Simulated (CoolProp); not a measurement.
Vapour-liquid equilibrium of R134a (1) + CF3OCH3 (HFE-143m) (2) at -24.95 °C; x and y are mole fractions of (1).

Model: multi-fluid Helmholtz-energy mixture model, Tillner-Roth 1994 and Akasaka 2012; pair parameters Bell 2016, in CoolProp.

```tsv
x	bubble pressure (MPa)	y at the bubble point	dew pressure at overall composition x (MPa)	liquid density (mol/L)
0.05	0.09640	0.059	0.09625	(withheld)
0.15	0.09824	0.172	0.09789	12.54
0.25	0.09985	(withheld)	(withheld)	12.64
0.35	0.1013	0.379	0.1009	(withheld)
0.45	0.1025	0.477	(withheld)	12.84
0.55	(withheld)	0.573	0.1033	12.95
0.65	0.1045	0.668	0.1043	13.06
0.75	0.1053	0.762	0.1052	13.17
0.85	0.1059	0.857	0.1059	13.28
0.95	0.1064	0.952	0.1064	13.40
```

What belongs in the gaps?


- 0.05, liquid density (mol/L): 12.44
- 0.25, y at the bubble point: 0.278
- 0.25, dew pressure at overall composition x (MPa): 0.09944
- 0.35, liquid density (mol/L): 12.74
- 0.45, dew pressure at overall composition x (MPa): 0.1022
- 0.55, bubble pressure (MPa): 0.1036

No azeotrope shows between x = 0.05 and 0.95.

The pair parameters rest on a limited set of measurements; away from them the model extrapolates.
